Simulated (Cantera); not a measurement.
Input (Python, Cantera):

```python
import numpy as np
import cantera as ct

gas = ct.Solution("gri30.yaml")
gas.TPX = 1475, 100000, {'C2H4': 1, 'O2': 1.43, 'N2': 5.37}
reactor = ct.IdealGasConstPressureReactor(gas, energy="on", clone=False)
net = ct.ReactorNet([reactor])
net.rtol, net.atol = 1e-08, 1e-16
show = ['C2H4', 'O2', 'CH2O', 'CH2', 'HCN', 'CO2', 'H2O']
times = np.geomspace(2e-06, 0.2, 12)

steps = ct.SolutionArray(gas, extra=["t"])
rows = []
print(f"{'t/s':>10s}{'T/K':>9s}{'P/Pa':>11s}" + "".join(f"{s:>11s}" for s in show))
for t in times:
    while net.time < t:
        t_next = net.step()
        steps.append(gas.state, t=t_next)
    rows.append([np.interp(t, steps.t, y) for y in (steps.T, steps.P, *steps(*show).X.T)])
    print(f"{t:10.3e}{rows[-1][0]:9.1f}{rows[-1][1]:11.4g}" + "".join(f"{x:11.3e}" for x in rows[-1][2:]))
rate = np.gradient(steps.T, steps.t)
print("integrator steps:", len(steps.t))
if steps.T.max() > steps.T[0] + 200:
    print(f"time of steepest temperature rise: {steps.t[rate.argmax()]:.4e} s")
gas.TPX = 1475, 100000, {'C2H4': 1, 'O2': 1.43, 'N2': 5.37}
gas.equilibrate("HP")
print(f"equilibrium (HP): T = {gas.T:.1f} K  " + "  ".join(f"{s} {gas[s].X[0]:.3e}" for s in show))
```

Result:

```
       t/s      T/K       P/Pa       C2H4         O2       CH2O        CH2        HCN        CO2        H2O
 2.000e-06   1475.0      1e+05  1.282e-01  1.833e-01  2.707e-09  4.099e-14  8.940e-19  1.267e-13  1.887e-09
 5.696e-06   1475.0      1e+05  1.282e-01  1.833e-01  4.448e-08  8.289e-13  1.595e-17  6.044e-12  3.936e-08
 1.622e-05   1475.1      1e+05  1.281e-01  1.833e-01  1.055e-05  8.605e-10  4.442e-15  1.081e-08  9.824e-06
 4.620e-05   2770.3      1e+05  1.664e-05  4.321e-04  4.554e-05  1.920e-04  3.428e-04  1.743e-02  9.046e-02
 1.316e-04   2776.2      1e+05  1.177e-07  1.663e-05  2.246e-06  1.168e-05  4.183e-04  1.607e-02  7.435e-02
 3.748e-04   2736.6      1e+05  3.008e-15  3.545e-05  1.306e-08  1.093e-10  2.273e-05  1.580e-02  7.197e-02
 1.067e-03   2702.3      1e+05  4.620e-18  6.145e-05  1.027e-08  7.491e-12  2.865e-07  1.596e-02  7.087e-02
 3.040e-03   2699.2      1e+05  3.975e-18  6.527e-05  1.004e-08  6.969e-12  2.131e-07  1.601e-02  7.082e-02
 8.658e-03   2699.5      1e+05  3.948e-18  6.548e-05  1.003e-08  6.938e-12  1.972e-07  1.601e-02  7.085e-02
 2.466e-02   2699.5      1e+05  3.947e-18  6.549e-05  1.003e-08  6.937e-12  1.966e-07  1.601e-02  7.085e-02
 7.022e-02   2699.5      1e+05  3.947e-18  6.549e-05  1.003e-08  6.937e-12  1.966e-07  1.601e-02  7.085e-02
 2.000e-01   2699.5      1e+05  3.947e-18  6.549e-05  1.003e-08  6.937e-12  1.966e-07  1.601e-02  7.085e-02
integrator steps: 1685
time of steepest temperature rise: 3.4636e-05 s
equilibrium (HP): T = 2699.5 K  C2H4 4.217e-18  O2 6.549e-05  CH2O 1.003e-08  CH2 7.316e-12  HCN 1.966e-07  CO2 1.601e-02  H2O 7.085e-02
```

Computed with Cantera and GRI-Mech 3.0 (53 species, 325 reactions). GRI-Mech 3.0 was tuned for natural gas; its chemistry of ethylene as a main component is partial and can be far from experiment.
